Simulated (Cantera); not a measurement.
What does this Cantera script print?

```python
import numpy as np
import cantera as ct

gas = ct.Solution("gri30.yaml")
gas.TPX = 600, 1000000, {'C2H6': 1, 'O2': 5.93, 'N2': 22.3}
inlet = ct.Reservoir(gas, clone=True)
gas.equilibrate("HP")  # start burning
reactor = ct.IdealGasConstPressureReactor(gas, energy="on", clone=False)
exhaust = ct.Reservoir(gas, clone=True)
tau = [0.12, 0.048, 0.019, 0.0072, 0.0028, 0.0011, 0.00042, 0.00016, 6.4e-05, 2.5e-05, 9.7e-06, 3.8e-06][0]
for a, b in ((inlet, reactor), (reactor, exhaust)):
    ct.MassFlowController(a, b, mdot=lambda t: reactor.mass / tau)
net = ct.ReactorNet([reactor])
show = ['C2H6', 'O2', 'CH4', 'OH', 'CH3', 'NO2', 'CH2']

rows = []
print(f"{'tau/s':>10s}{'T/K':>9s}" + "".join(f"{s:>11s}" for s in show))
for tau in [0.12, 0.048, 0.019, 0.0072, 0.0028, 0.0011, 0.00042, 0.00016, 6.4e-05, 2.5e-05, 9.7e-06, 3.8e-06]:
    net.initial_time = 0.0
    net.advance(30 * tau)
    before = gas.X
    net.advance(40 * tau)
    drift = np.max(np.abs(gas.X - before) / (gas.X + 1e-9))
    rows.append([gas.T, *gas[show].X, drift])
    print(f"{tau:10.3e}{gas.T:9.1f}" + "".join(f"{x:11.3e}" for x in gas[show].X))
```

Output:

```
     tau/s      T/K       C2H6         O2        CH4         OH        CH3        NO2        CH2
 1.200e-01   1915.4  1.900e-07  8.153e-02  9.887e-08  6.302e-04  1.455e-07  5.588e-07  2.081e-09
 4.800e-02   1914.8  4.483e-07  8.159e-02  2.048e-07  6.770e-04  3.235e-07  3.043e-07  5.036e-09
 1.900e-02   1913.4  1.017e-06  8.164e-02  3.683e-07  7.701e-04  6.611e-07  2.026e-07  1.197e-08
 7.200e-03   1910.5  2.257e-06  8.172e-02  5.830e-07  9.381e-04  1.267e-06  1.705e-07  2.867e-08
 2.800e-03   1905.2  4.668e-06  8.189e-02  8.546e-07  1.181e-03  2.297e-06  1.674e-07  6.591e-08
 1.100e-03   1896.0  9.344e-06  8.225e-02  1.320e-06  1.492e-03  4.277e-06  1.622e-07  1.504e-07
 4.200e-04   1878.8  1.918e-05  8.304e-02  2.461e-06  1.855e-03  8.849e-06  1.342e-07  3.563e-07
 1.600e-04   1846.5  4.173e-05  8.480e-02  6.122e-06  2.151e-03  2.046e-05  8.906e-08  8.526e-07
 6.400e-05   1779.7  1.089e-04  8.919e-02  2.379e-05  2.019e-03  5.424e-05  4.557e-08  1.922e-06
 2.500e-05    600.0  3.421e-02  2.029e-01 -3.079e-18  5.512e-29  2.737e-22 -1.358e-20  2.630e-34
 9.700e-06    600.0  3.421e-02  2.029e-01 -2.823e-21  4.489e-29  1.099e-22 -1.245e-23 -1.158e-35
 3.800e-06    600.0  3.421e-02  2.029e-01 -1.782e-22  1.907e-29  4.731e-23 -7.865e-25 -4.692e-37
```

Detailed kinetics in Cantera: GRI-Mech 3.0 (53 species, 325 reactions).
